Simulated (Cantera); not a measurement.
A closed system holds: 1 mol CH₃SiCl₃, 0.073 mol C₂H₂, a varied amount of H₂, held at 1000 Pa.

These are equilibrium values from Cantera (NASA tables, ideal gas, pure condensed phases), not measurements of a reactor. Candidate condensed phases: C, C₆H₆, C₇H₈, C₈H₁₈, Si, SiC; 109 gas species. The feed counts by its element totals alone. The tables' values for SiCl₃ are old estimates. Equilibrium is a limit: real reactors are often held back by kinetics, nucleation or transport.

Stable condensed phases, one row left out:

```
T in °C \ n(H₂) in mol
         110 140 160 200 240 290 360 430 530 640 780
   1777    A   A   A   A   A   A   A   A   A   A   A
   1727    B   A   A   A   A   A   A   A   A   A   A
   1677    B   B   A   A   A   A   A   A   A   A   A
   1627    B   B   B   B   A   A   A   A   A   A   A
   1577    B   B   B   B   B   B   A   A   A   A   A
   1527    B   B   B   B   B   B   B   A   A   A   A
   1427    B   B   B   B   B   B   B   B   B   B   B
   1377    B   B   B   B   B   B   B   B   B   B   B
```

A: SiC; B: C + SiC.

**Question.** Give the row for 1477 °C.

**Answer.** 110: C + SiC; 140: C + SiC; 160: C + SiC; 200: C + SiC; 240: C + SiC; 290: C + SiC; 360: C + SiC; 430: C + SiC; 530: C + SiC; 640: SiC; 780: SiC.
